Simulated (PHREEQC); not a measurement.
PHREEQC input (ion-association model, phreeqc.dat):

```
SOLUTION 1
  temp 25
  units mmol/kgw
  pH 7 charge
  N(-3) 0.98
  P 0.035
  K 0.035
  C(4) 0.13
END
```

Output (species under 1e-10 mol/kgw left out):

```
Initial solution 1.

-----------------------------Solution composition------------------------------

	Elements           Molality       Moles

	C(4)              1.300e-04   1.300e-04
	K                 3.500e-05   3.500e-05
	N(-3)             9.800e-04   9.800e-04
	P                 3.500e-05   3.500e-05

----------------------------Description of solution----------------------------

                                       pH  =   9.726      Charge balance
                                       pe  =   4.000
    Specific Conductance (µS/cm,  25°C)  = 43
                        Density (g/cm³)  =   0.99705
                               Volume (L)  =   1.00299
                        Activity of water  =   1.000
                 Ionic strength (mol/kgw)  =   3.445e-04
                       Mass of water (kg)  =   1.000e+00
                 Total alkalinity (eq/kg)  =   9.800e-04
                       Total CO2 (mol/kg)  =   1.300e-04
                       Temperature (°C)  =  25.00
                  Electrical balance (eq)  =  -2.734e-14
 Percent error, 100*(Cat-|An|)/(Cat+|An|)  =  -0.00
                               Iterations  =   8
                                  Total H  = 1.110158e+02
                                  Total O  = 5.550680e+01

----------------------------Distribution of species----------------------------

                                               Log       Log       Log    mole V
   Species          Molality    Activity  Molality  Activity     Gamma  cm³/mol

   OH-             5.496e-05   5.380e-05    -4.260    -4.269    -0.009     -4.12
   H+              1.921e-10   1.881e-10    -9.717    -9.726    -0.009      0.00
   H2O             5.551e+01   1.000e+00     1.744    -0.000     0.000     18.07
C(4)          1.300e-04
   HCO3-           1.027e-04   1.005e-04    -3.988    -3.998    -0.009     24.67
   CO3-2           2.727e-05   2.506e-05    -4.564    -4.601    -0.037     -5.32
   CO2             4.252e-08   4.253e-08    -7.371    -7.371     0.000     34.43
K             3.500e-05
   K+              3.500e-05   3.426e-05    -4.456    -4.465    -0.009      9.00
   KHPO4-          2.182e-09   2.136e-09    -8.661    -8.670    -0.009     38.10
N(-3)         9.800e-04
   NH3             7.328e-04   7.329e-04    -3.135    -3.135     0.000     24.42
   NH4+            2.472e-04   2.419e-04    -3.607    -3.616    -0.009     17.95
P             3.500e-05
   HPO4-2          3.481e-05   3.198e-05    -4.458    -4.495    -0.037      6.66
   H2PO4-          9.897e-08   9.691e-08    -7.004    -7.014    -0.009     33.19
   PO4-3           9.282e-08   7.664e-08    -7.032    -7.116    -0.083    -23.35
   KHPO4-          2.182e-09   2.136e-09    -8.661    -8.670    -0.009     38.10

------------------------------Saturation indices-------------------------------

  Phase               SI** log IAP   log K(298 K,   1 atm)

  CO2(g)           -5.90     -7.37   -1.47  CO2
  H2(g)           -27.50    -30.60   -3.10  H2
  H2O(g)           -1.50     -0.00    1.50  H2O
  NH3(g)           -4.93     -3.13    1.80  NH3
  O2(g)           -28.29    -31.18   -2.89  O2

**For a gas, SI = log10(fugacity). Fugacity = pressure * phi / 1 atm.
  For ideal gases, phi = 1.
```

Precipitation was switched off in this run. Complexes and solids missing from the database can't appear. Rows of some solids may be left out of the saturation table. The pe isn't typed and stays at its default of 4, so the indices of metals, sulfur and redox gases mean little.
